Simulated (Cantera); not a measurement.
Input (Python, Cantera) and output of one run.

```python
import numpy as np
import cantera as ct

gas_names = """
    N2O H2O OH
""".split()
cond_names = """
    Zr(a) Zr(b) Zr(L) ZrN(s) ZrN(L)
""".split()


def load(file, names, dense=False):
    # The tables refer to 1 bar. Condensed volumes are neglected.
    table = {s.name: s for s in ct.Species.list_from_file(file)}
    out = []
    for n in names:
        d = dict(table[n].input_data)
        d["thermo"] = dict(d["thermo"], **{"reference-pressure": 1e5})
        if dense:
            d["equation-of-state"] = {"model": "constant-volume", "density": "1e6 g/cm^3"}
        out.append(ct.Species.from_dict(d))
    return out


species = {s.name: s for s in load("nasa_gas.yaml", gas_names) + load("nasa_condensed.yaml", cond_names)}
# Each term lists the table entries of one substance; the one whose range holds T is used.
reactions = {
    '2 Zr + N2O(g) + H2O(g) = 2 OH(g) + 2 ZrN':
        [(-2, ['Zr(a)', 'Zr(b)', 'Zr(L)']), (-1, ['N2O']), (-1, ['H2O']), (2, ['OH']), (2, ['ZrN(s)', 'ZrN(L)'])],
}


def pick(names, T):
    return next(species[n] for n in names if species[n].thermo.min_temp <= T <= species[n].thermo.max_temp)


results = []
for label, terms in reactions.items():
    print(label)
    print("     T/K   dH/kJ  dS/(J/K)   dG/kJ   log10 K")
    for T in [1798, 1998, 2198, 2398, 2598, 2798, 2998]:
        used = [(nu, pick(names, T)) for nu, names in terms]
        dH = sum(nu * s.thermo.h(T) for nu, s in used) / 1e6
        dS = sum(nu * s.thermo.s(T) for nu, s in used) / 1e3
        dG = dH - T * dS / 1e3
        logK = -dG * 1e6 / (ct.gas_constant * T * np.log(10))
        results.append((label, T, dH, dS, dG, logK, [s.name for _, s in used]))
        print(f"{T:8g} {dH:8.1f} {dS:8.1f} {dG:8.1f} {logK:8.2f}")
```

Result:

```
2 Zr + N2O(g) + H2O(g) = 2 OH(g) + 2 ZrN
     T/K   dH/kJ  dS/(J/K)   dG/kJ   log10 K
    1798   -479.4    -21.6   -440.5    12.80
    1998   -477.4    -20.6   -436.3    11.41
    2198   -518.7    -40.0   -430.8    10.24
    2398   -519.3    -40.3   -422.7     9.21
    2598   -519.5    -40.4   -414.7     8.34
    2798   -519.3    -40.3   -406.6     7.59
    2998   -518.5    -40.0   -398.6     6.94
```

Source: NASA polynomial tables (part measured, part estimated), evaluated in Cantera. ZrN: taken at fixed stoichiometry. Condensed species are held in their standard states even where they would react or evaporate.
